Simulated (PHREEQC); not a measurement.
Solution (20 °C): 0.0055 mol LiOH per kg of water. Closed to the air; pH follows from the charge balance.

Computed with PHREEQC (ion-association model, wateq4f.dat).

Each row changes one thing in this solution. No solid was allowed to form.

```
case                                             pH  ionic strength (mol/kgw)
--------------------------------------------  -----  ------------------------
as made                                       11.87                   0.00550
diluted 10-fold with water                        …                         …
LiOH replaced by LiF at the same molality         …                   0.00550
0.0002 mol/kgw H3AsO3 added                   11.86                   0.00550
0.00043 mol/kgw CsF added                     11.87                   0.00593
LiOH replaced by Li2CO3 at the same molality  11.00                         …
```

Problem. Complete the blanks.

Solution. 
- diluted 10-fold with water, pH: 10.90
- diluted 10-fold with water, ionic strength (mol/kgw): 0.000550
- LiOH replaced by LiF at the same molality, pH: 7.52
- LiOH replaced by Li2CO3 at the same molality, ionic strength (mol/kgw): 0.0157

Species that the database lacks are ignored.
